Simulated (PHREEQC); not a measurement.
A made-up water analysis in mmol/kgw, 35 °C, pH 6.02, pe 12.2:

```
constituent           mmol/kgw
--------------------  --------
Na                        65.4
K                         1.73
Ca                        5.76
Mg                       0.433
Cl                        23.2
S(6)                      23.8
Alkalinity (meq/kgw)      8.62
Ni                        1.44
Cu(2)                    0.303
Ba                        0.02
Sr                        0.27
B                       0.0118
```

Valence states are taken as typed.

Computed with PHREEQC (ion-association model, wateq4f.dat).

No solid was allowed to form.

Task: Order these Sr species by the share of Sr that they hold, largest first: Sr+2, SrSO4, SrHCO3+.

Result: Sr+2 (61 %), SrSO4 (36 %), SrHCO3+ (3.6 %)

Task: Order these Ba species by the share of Ba that they hold, largest first: BaSO4, Ba+2, BaHCO3+.

Result: BaSO4 (55 %), Ba+2 (43 %), BaHCO3+ (1.5 %)

The pH is 6.02 and the ionic strength 0.0953 mol/kgw. Saturation is exceeded, for instance for Barite, Malachite; the values hold only as long as no solid forms. The database's nickel carbonate constants are estimates that later reviews lower a good deal.
